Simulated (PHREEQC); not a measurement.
PHREEQC input (ion-association model, wateq4f.dat):

```
SOLUTION 1
  temp 25
  units mmol/kgw
  pH 7 charge
  Li 0.85
  Al 0.035
  Na 0.035
  C(4) 1 CO2(g) -2
END
```

Output:

```
Initial solution 1.

-----------------------------Solution composition------------------------------

	Elements           Molality       Moles

	Al                3.500e-05   3.500e-05
	C(4)              1.200e-03   1.200e-03  Equilibrium with CO2(g)
	Li                8.500e-04   8.500e-04
	Na                3.500e-05   3.500e-05

----------------------------Description of solution----------------------------

                                       pH  =   6.740      Charge balance
                                       pe  =   4.000
                        Activity of water  =   1.000
                 Ionic strength (mol/kgw)  =   8.891e-04
                       Mass of water (kg)  =   1.000e+00
                 Total alkalinity (eq/kg)  =   9.900e-04
                       Total CO2 (mol/kg)  =   1.200e-03
                       Temperature (°C)  =  25.00
                  Electrical balance (eq)  =  -4.378e-18
 Percent error, 100*(Cat-|An|)/(Cat+|An|)  =  -0.00
                               Iterations  =   4
                                  Total H  = 1.110134e+02
                                  Total O  = 5.550961e+01

----------------------------Distribution of species----------------------------

                                               Log       Log       Log    mole V
   Species          Molality    Activity  Molality  Activity     Gamma  cm³/mol

   H+              1.881e-07   1.821e-07    -6.726    -6.740    -0.014      0.00
   OH-             5.685e-08   5.496e-08    -7.245    -7.260    -0.015     (0)
   H2O             5.551e+01   1.000e+00     1.744    -0.000     0.000     18.07
Al            3.500e-05
   Al(OH)4-        2.878e-05   2.783e-05    -4.541    -4.555    -0.015     (0)
   Al(OH)2+        3.438e-06   3.325e-06    -5.464    -5.478    -0.014     (0)
   Al(OH)3         2.689e-06   2.690e-06    -5.570    -5.570     0.000     (0)
   AlOH+2          8.827e-08   7.728e-08    -7.054    -7.112    -0.058     (0)
   Al+3            1.893e-09   1.417e-09    -8.723    -8.849    -0.126     (0)
C(4)          1.200e-03
   HCO3-           8.595e-04   8.313e-04    -3.066    -3.080    -0.014     (0)
   CO2             3.404e-04   3.405e-04    -3.468    -3.468     0.000     (0)
   CO3-2           2.445e-07   2.141e-07    -6.612    -6.669    -0.058     (0)
   NaHCO3          1.581e-08   1.582e-08    -7.801    -7.801     0.000     (0)
   NaCO3-          1.394e-10   1.348e-10    -9.856    -9.870    -0.014     (0)
H(0)          4.696e-25
   H2              2.348e-25   2.349e-25   -24.629   -24.629     0.000     (0)
Li            8.500e-04
   Li+             8.500e-04   8.223e-04    -3.071    -3.085    -0.014     (0)
Na            3.500e-05
   Na+             3.498e-05   3.383e-05    -4.456    -4.471    -0.015     (0)
   NaHCO3          1.581e-08   1.582e-08    -7.801    -7.801     0.000     (0)
   NaCO3-          1.394e-10   1.348e-10    -9.856    -9.870    -0.014     (0)
O(0)          0.000e+00
   O2              0.000e+00   0.000e+00   -43.122   -43.122     0.000     (0)

------------------------------Saturation indices-------------------------------

  Phase               SI** log IAP   log K(298 K,   1 atm)

  Al(OH)3(a)        0.57     11.37   10.80  Al(OH)3
  Boehmite          2.79     11.37    8.58  AlOOH
  CO2(g)           -2.00     -3.47   -1.47  CO2
  Diaspore          4.49     11.37    6.88  AlOOH
  Gibbsite          3.26     11.37    8.11  Al(OH)3
  H2(g)           -21.48    -24.63   -3.15  H2
  H2O(g)           -1.51     -0.00    1.51  H2O
  Nahcolite        -7.00     -7.55   -0.55  NaHCO3
  Natron          -14.30    -15.61   -1.31  Na2CO3:10H2O
  O2(g)           -40.23    -43.12   -2.89  O2
  Thermonatrite   -15.74    -15.61    0.12  Na2CO3:H2O
  Trona           -22.37    -23.16   -0.80  NaHCO3:Na2CO3:2H2O

**For a gas, SI = log10(fugacity). Fugacity = pressure * phi / 1 atm.
  For ideal gases, phi = 1.
```

Precipitation was switched off in this run. The solution is supersaturated, for example in Al(OH)3(a), Boehmite (slow to form), so a real one may precipitate; this is no full list. Rows of some solids may be left out of the saturation table. The pe isn't typed and stays at its default of 4, so the indices of metals, sulfur and redox gases mean little.
